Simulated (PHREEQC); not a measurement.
A solution holds 0.0036 mol/kgw Na2HAsO4, 0.0365 mol/kgw Na2CO3, 4.35e-05 mol/kgw NaBF4 and 0.0021 mol/kgw HNO3, at 29 °C. Closed to the air; pH follows from the charge balance.

Model: ion-association model, wateq4f.dat, run in PHREEQC.

### Question
The ionic strength comes out as 0.0939 mol/kgw. What activity coefficients do NaCO3-, CO3-2, OH-, HAsO4-2, H2BO3- get?

### Answer
NaCO3- 0.79, CO3-2 0.39, OH- 0.77, HAsO4-2 0.38, H2BO3- 0.75.

Precipitation was switched off in this run. Real BF4- forms and hydrolyses slowly; the run takes it at equilibrium.
